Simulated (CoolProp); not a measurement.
The fluid at 272.14 K and 0.662 MPa expands adiabatically to 0.0877 MPa with isentropic efficiency 0.8. The same conditions are run with several fluids, on thermodynamics alone (safety and materials aside).

Computed with CoolProp (reference Helmholtz-energy equation of state of each fluid (CH2F2 (R32): Tillner-Roth 1997; dry air: Lemmon 2000; ethylene: Smukala 2000; CHF3 (R23): Penoncello 2003; CH3F (R41): Lemmon 2006)). Blends and air are pseudo-pure fits.

```tsv
fluid	work (kJ/kg)	final temperature (K)	final phase	final density (kg/m³)
CH2F2 (R32)	___	218.7	two-phase, vapour fraction 0.924	2.82
dry air	95.3	___	gas	1.74
ethylene	101	___	gas	1.59
CHF3 (R23)	___	___	gas	3.81
CH3F (R41)	81.1	___	two-phase, vapour fraction 0.981	___
```

Fill in the missing entries.


- CH2F2 (R32), work (kJ/kg): 54.3
- dry air, final temperature (K): 175.8
- ethylene, final temperature (K): 189.7
- CHF3 (R23), work (kJ/kg): 41.1
- CHF3 (R23), final temperature (K): 199.6
- CH3F (R41), final temperature (K): 192.2
- CH3F (R41), final density (kg/m³): 1.98
